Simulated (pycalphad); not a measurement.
Al-Ta solution, phase LIQUID, at 2650 K; mixing quantities and activities refer to the pure elements in the same phase at that temperature, stable or not. Over part of the range this solution is metastable.

All values are pycalphad results on the COST 507 light-alloy database (1999) (1 atm), not direct measurements. The database dates from 1999; later assessments differ in places, in temperatures and in the compounds included.

```json
[
 {"x(Ta)": "0.02", "ΔH mix (kJ/mol)": "-1.70", "ΔG mix (kJ/mol)": "-2.30", "excess S (J/mol/K)": "-0.59", "a(Al)": "0.981", "a(Ta)": "0.0137"},
 {"x(Ta)": "0.05", "ΔH mix (kJ/mol)": "-4.22", "ΔG mix (kJ/mol)": "-4.82", "excess S (J/mol/K)": "-1.43", "a(Al)": "0.957", "a(Ta)": "0.0294"},
 {"x(Ta)": "0.1", "ΔH mix (kJ/mol)": "-8.31", "ΔG mix (kJ/mol)": "-8.32", "excess S (J/mol/K)": "-2.70", "a(Al)": "0.919", "a(Ta)": "0.0489"},
 {"x(Ta)": "0.2", "ΔH mix (kJ/mol)": "?", "ΔG mix (kJ/mol)": "?", "excess S (J/mol/K)": "-4.80", "a(Al)": "?", "a(Ta)": "?"},
 {"x(Ta)": "0.3", "ΔH mix (kJ/mol)": "-21.60", "ΔG mix (kJ/mol)": "-18.37", "excess S (J/mol/K)": "-6.30", "a(Al)": "0.712", "a(Ta)": "0.137"},
 {"x(Ta)": "0.4", "ΔH mix (kJ/mol)": "-25.47", "ΔG mix (kJ/mol)": "-21.22", "excess S (J/mol/K)": "-7.20", "a(Al)": "0.553", "a(Ta)": "0.219"},
 {"x(Ta)": "0.5", "ΔH mix (kJ/mol)": "-27.00", "ΔG mix (kJ/mol)": "-22.40", "excess S (J/mol/K)": "-7.50", "a(Al)": "0.387", "a(Ta)": "0.338"},
 {"x(Ta)": "0.6", "ΔH mix (kJ/mol)": "-26.04", "ΔG mix (kJ/mol)": "-21.79", "excess S (J/mol/K)": "-7.20", "a(Al)": "0.246", "a(Ta)": "0.489"},
 {"x(Ta)": "0.7", "ΔH mix (kJ/mol)": "-22.61", "ΔG mix (kJ/mol)": "-19.38", "excess S (J/mol/K)": "-6.30", "a(Al)": "0.145", "a(Ta)": "0.652"},
 {"x(Ta)": "0.8", "ΔH mix (kJ/mol)": "?", "ΔG mix (kJ/mol)": "?", "excess S (J/mol/K)": "-4.80", "a(Al)": "?", "a(Ta)": "?"},
 {"x(Ta)": "0.9", "ΔH mix (kJ/mol)": "-9.17", "ΔG mix (kJ/mol)": "-9.18", "excess S (J/mol/K)": "-2.70", "a(Al)": "0.0375", "a(Ta)": "0.906"},
 {"x(Ta)": "0.95", "ΔH mix (kJ/mol)": "-4.73", "ΔG mix (kJ/mol)": "-5.33", "excess S (J/mol/K)": "-1.43", "a(Al)": "0.0198", "a(Ta)": "0.953"},
 {"x(Ta)": "0.98", "ΔH mix (kJ/mol)": "-1.92", "ΔG mix (kJ/mol)": "-2.52", "excess S (J/mol/K)": "-0.59", "a(Al)": "0.00849", "a(Ta)": "0.981"}
]
```

**Question.** What belongs in the gaps?

**Answer.** 
- 0.2, ΔH mix (kJ/mol): -15.72
- 0.2, ΔG mix (kJ/mol): -14.03
- 0.2, a(Al): 0.835
- 0.2, a(Ta): 0.0853
- 0.8, ΔH mix (kJ/mol): -16.88
- 0.8, ΔG mix (kJ/mol): -15.18
- 0.8, a(Al): 0.0795
- 0.8, a(Ta): 0.796
